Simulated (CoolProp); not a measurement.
The fluid at 293.15 K and 0.447 MPa expands adiabatically to 0.0501 MPa with isentropic efficiency 1. The same conditions are run with several fluids, on thermodynamics alone (safety and materials aside).

Values from CoolProp's reference Helmholtz-energy equation of state of each fluid (R1234yf: Lemmon 2022; CF4 (R14): Platzer 1990; dry air: Lemmon 2000; nitrogen: Span 2000; normal hydrogen: Leachman 2009). The equations of Platzer and Polt are older, rougher fits. Blends and air are pseudo-pure fits.

```json
[
 {"fluid": "R1234yf", "work (kJ/kg)": "___", "final temperature (K)": "236.8", "final density (kg/m³)": "2.98"},
 {"fluid": "CF4 (R14)", "work (kJ/kg)": "51.1", "final temperature (K)": "208.4", "final density (kg/m³)": "___"},
 {"fluid": "dry air", "work (kJ/kg)": "___", "final temperature (K)": "156.4", "final density (kg/m³)": "___"},
 {"fluid": "nitrogen", "work (kJ/kg)": "___", "final temperature (K)": "156.7", "final density (kg/m³)": "1.08"},
 {"fluid": "normal hydrogen", "work (kJ/kg)": "___", "final temperature (K)": "___", "final density (kg/m³)": "0.0805"}
]
```

### Question
What belongs in the gaps?

### Answer

- R1234yf, work (kJ/kg): 39.7
- CF4 (R14), final density (kg/m³): 2.56
- dry air, work (kJ/kg): 136
- dry air, final density (kg/m³): 1.12
- nitrogen, work (kJ/kg): 141
- normal hydrogen, work (kJ/kg): 1950
- normal hydrogen, final temperature (K): 150.9
